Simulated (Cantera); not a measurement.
Input (Python, Cantera):

```python
import numpy as np
import cantera as ct

gas = ct.Solution("gri30.yaml")


def delay(T, t_max=10):
    gas.TPX = T, 1200000, {'C2H4': 1, 'O2': 3.53, 'N2': 13.3}
    reactor = ct.IdealGasConstPressureReactor(gas, clone=False)
    net = ct.ReactorNet([reactor])
    net.rtol, net.atol = 1e-8, 1e-16
    while net.time < t_max:
        t_old, T_old = net.time, reactor.T
        net.step()
        if reactor.T > T + 400:  # ignition: a rise of 400 K
            return t_old + (T + 400 - T_old) / (reactor.T - T_old) * (net.time - t_old)
    return np.nan


taus = []
for T in [1300, 1375, 1450, 1525, 1600, 1675, 1750, 1825, 1900]:
    taus.append(delay(T))
    print(f"T0 = {T:6g} K   tau = {taus[-1]:.4e} s")
```

It prints:

```
T0 =   1300 K   tau = 1.0621e-04 s
T0 =   1375 K   tau = 2.5078e-05 s
T0 =   1450 K   tau = 8.6790e-06 s
T0 =   1525 K   tau = 4.5192e-06 s
T0 =   1600 K   tau = 2.8787e-06 s
T0 =   1675 K   tau = 2.0348e-06 s
T0 =   1750 K   tau = 1.5312e-06 s
T0 =   1825 K   tau = 1.2009e-06 s
T0 =   1900 K   tau = 9.6925e-07 s
```

Detailed kinetics in Cantera: GRI-Mech 3.0 (53 species, 325 reactions). GRI-Mech 3.0 was tuned for natural gas; its chemistry of ethylene as a main component is partial and can be far from experiment. The pressure lies above the range GRI-Mech 3.0 was tuned for (to about 10 atm). Where the delays flatten at high temperature, the 400 K rule measures the pace of heat release, not the induction time.
